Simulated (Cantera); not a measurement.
A perfectly stirred reactor is fed with 0.680 % C2H4, 0.827 % O2, 98.5 % N2, at 100000 Pa; it is held at 1475 K, and followed from long to short residence time.

Model: GRI-Mech 3.0 (53 species, 325 reactions), integrated in Cantera. GRI-Mech 3.0 was tuned for natural gas; its chemistry of ethylene as a main component is partial and can be far from experiment.

Problem. Predict: x(C2H4) at τ = 6.10 s; x(O2) at τ = 6.10 s; x(CH4) at τ = 6.10 s; x(C2H) at τ = 6.10 s; x(CH3) at τ = 6.10 s; x(C2H4) at τ = 27.0 ms; x(O2) at τ = 27.0 ms; x(CH4) at τ = 27.0 ms; x(C2H) at τ = 27.0 ms; x(CH3) at τ = 27.0 ms.

Solution. 
```
Property                   Value
----------------------  --------
x(C2H4) at τ = 6.10 s    2.51e-5
x(O2) at τ = 6.10 s      6.38e-5
x(CH4) at τ = 6.10 s    0.000432
x(C2H) at τ = 6.10 s     2.54e-9
x(CH3) at τ = 6.10 s     6.17e-6
x(C2H4) at τ = 27.0 ms  0.000250
x(O2) at τ = 27.0 ms    0.000634
x(CH4) at τ = 27.0 ms   0.000219
x(C2H) at τ = 27.0 ms    5.04e-8
x(CH3) at τ = 27.0 ms    3.65e-5
```
